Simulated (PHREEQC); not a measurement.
PHREEQC input (ion-association model, phreeqc.dat):

```
SOLUTION_MASTER_SPECIES
  Tma  Tma+  0  Tma  74.145  # tetramethylammonium, taken as a free cation
SOLUTION_SPECIES
  Tma+ = Tma+
    -log_k 0
    -gamma 4.0 0
SOLUTION 1
  temp 25
  units mmol/kgw
  pH 7 charge
  Tma 2.4
  Si 12
  K 24
  F 0.74
  Na 0.37
END
```

Output (species under 1e-08 mol/kgw left out):

```
Initial solution 1.

-----------------------------Solution composition------------------------------

	Elements           Molality       Moles

	F                 7.400e-04   7.400e-04
	K                 2.400e-02   2.400e-02
	Na                3.700e-04   3.700e-04
	Si                1.200e-02   1.200e-02
	Tma               2.400e-03   2.400e-03

----------------------------Description of solution----------------------------

                                       pH  =  12.033      Charge balance
                                       pe  =   4.000
    Specific Conductance (µS/cm,  25°C)  = 3916
                        Density (g/cm³)  =   0.99906
                               Volume (L)  =   1.00344
                        Activity of water  =   0.999
                 Ionic strength (mol/kgw)  =   2.800e-02
                       Mass of water (kg)  =   1.000e+00
                 Total alkalinity (eq/kg)  =   2.603e-02
                       Temperature (°C)  =  25.00
                  Electrical balance (eq)  =  -3.629e-13
 Percent error, 100*(Cat-|An|)/(Cat+|An|)  =  -0.00
                               Iterations  =   8
                                  Total H  = 1.110601e+02
                                  Total O  = 5.556708e+01

----------------------------Distribution of species----------------------------

                                               Log       Log       Log    mole V
   Species          Molality    Activity  Molality  Activity     Gamma  cm³/mol

   OH-             1.286e-02   1.091e-02    -1.891    -1.962    -0.072     -3.95
   H2O             5.551e+01   9.991e-01     1.744    -0.000     0.000     18.07
F             7.400e-04
   F-              7.399e-04   6.275e-04    -3.131    -3.202    -0.072     -1.19
   NaF             1.136e-07   1.144e-07    -6.945    -6.942     0.003      7.26
K             2.400e-02
   K+              2.400e-02   2.037e-02    -1.620    -1.691    -0.071      9.12
Na            3.700e-04
   Na+             3.699e-04   3.167e-04    -3.432    -3.499    -0.067     -1.29
   NaF             1.136e-07   1.144e-07    -6.945    -6.942     0.003      7.26
Si            1.200e-02
   H3SiO4-         1.072e-02   9.122e-03    -1.970    -2.040    -0.070     28.10
   H2SiO4-2        1.227e-03   6.692e-04    -2.911    -3.174    -0.263     (0)
   H4SiO4          5.699e-05   5.736e-05    -4.244    -4.241     0.003     52.08
Tma           2.400e-03
   Tma+            2.400e-03   2.043e-03    -2.620    -2.690    -0.070     (0)

------------------------------Saturation indices-------------------------------

  Phase               SI** log IAP   log K(298 K,   1 atm)

  Chalcedony       -0.69     -4.24   -3.55  SiO2
  H2(g)           -32.11    -35.22   -3.10  H2
  H2O(g)           -1.50     -0.00    1.50  H2O
  O2(g)           -19.06    -21.95   -2.89  O2
  Quartz           -0.26     -4.24   -3.98  SiO2
  SiO2(a)          -1.53     -4.24   -2.71  SiO2

**For a gas, SI = log10(fugacity). Fugacity = pressure * phi / 1 atm.
  For ideal gases, phi = 1.
```

This is a speciation only: nothing precipitates in the calculation. Species that the database lacks are ignored. (CH3)4N+ isn't in the database: it is added as a free cation with an ion size of 4 Å. SiF6-2 is the database's only silicon fluoride. Rows of some solids may be left out of the saturation table. The pe isn't typed and stays at its default of 4, so the indices of metals, sulfur and redox gases mean little. The printed conductance leaves out ions that have no diffusion coefficient in the database.
